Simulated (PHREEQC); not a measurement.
PHREEQC input (Pitzer model, pitzer.dat):

```
SOLUTION 1
  temp 90
  units mol/kgw
  pH 7 charge
  Si 0.0032
  Na 0.0064
END
```

Output (species under 1e-10 mol/kgw left out):

```
Initial solution 1.

-----------------------------Solution composition------------------------------

	Elements           Molality       Moles

	Na                6.400e-03   6.400e-03
	Si                3.200e-03   3.200e-03

----------------------------Description of solution----------------------------

                                       pH  =   9.918      Charge balance
                                       pe  =   4.000
    Specific Conductance (µS/cm,  90°C)  = 2732
                        Density (g/cm³)  =   0.96573
                               Volume (L)  =   1.03602
                        Activity of water  =   1.000
                 Ionic strength (mol/kgw)  =   6.438e-03
                       Mass of water (kg)  =   1.000e+00
                 Total alkalinity (eq/kg)  =   6.400e-03
                       Temperature (°C)  =  90.00
                  Electrical balance (eq)  =   1.247e-11
 Percent error, 100*(Cat-|An|)/(Cat+|An|)  =   0.00
                               Iterations  =  10
                         Gamma iterations  =   3
                      Osmotic coefficient  =   0.96914
                         Density of water  =   0.96531
                                  Total H  = 1.110260e+02
                                  Total O  = 5.552261e+01

----------------------------Distribution of species----------------------------

                                                    MacInnes  MacInnes
                                MacInnes       Log       Log       Log    mole V
   Species          Molality    Activity  Molality  Activity     Gamma  cm³/mol

   OH-             3.594e-03   3.260e-03    -2.444    -2.487    -0.042     -5.12
   H+              1.336e-10   1.207e-10    -9.874    -9.918    -0.044      0.00
   H2O             5.551e+01   9.998e-01     1.744    -0.000     0.000     18.66
Na            6.400e-03
   Na+             6.400e-03   5.798e-03    -2.194    -2.237    -0.043      0.28
Si            3.200e-03
   H3SiO4-         2.730e-03   2.465e-03    -2.564    -2.608    -0.044     26.99
   H4SiO4          4.321e-04   4.323e-04    -3.364    -3.364     0.000     49.08
   H2SiO4-2        3.813e-05   2.491e-05    -4.419    -4.604    -0.185     (0)

------------------------------Saturation indices-------------------------------

  Phase               SI** log IAP   log K(363 K,   1 atm)

  Chalcedony       -0.43     -3.36   -2.93  SiO2
  H2O(g)           -0.16     -0.00    0.16  H2O
  Quartz           -0.17     -3.36   -3.19  SiO2
  SiO2(a)          -1.14     -3.36   -2.22  SiO2

**For a gas, SI = log10(fugacity). Fugacity = pressure * phi / 1 atm.
  For ideal gases, phi = 1.
```

Precipitation was switched off in this run. Species that the database lacks are ignored. Away from 25 °C the constants follow the database's enthalpies or fits; those with neither stay at their 25 °C values. Rows of some solids may be left out of the saturation table. The pe isn't typed and stays at its default of 4, so the indices of metals, sulfur and redox gases mean little. The printed conductance leaves out ions that have no diffusion coefficient in the database. Solids whose constants lack an enthalpy keep their 25 °C log K in the table.
